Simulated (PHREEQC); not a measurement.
A solution holds 0.68 mol H2SO4 and 0.24 mol SrCl2 per kg of water, at 25 °C. Closed to the air; pH follows from the charge balance.

Computed with PHREEQC (Pitzer model, pitzer.dat).

The pH is 0.05, the ionic strength is 1.70 mol/kgw and the activity of water is 0.964. The density comes out as 1.069 g/cm³. The osmotic coefficient comes out as 0.924 and the total alkalinity comes out as -1360 meq/kg.

```tsv
species	molality	activity	log γ
H+	0.828	0.897	0.035
HSO4-	0.532	0.258	-0.315
Cl-	0.480	0.278	-0.237
Sr+2	0.240	0.0340	-0.849
SO4-2	0.148	0.00302	-1.691
```

No solid was allowed to form. Examples of supersaturated solids here: Celestite. Others may be too. In brines, pH and single-ion activities rest on the MacInnes convention.
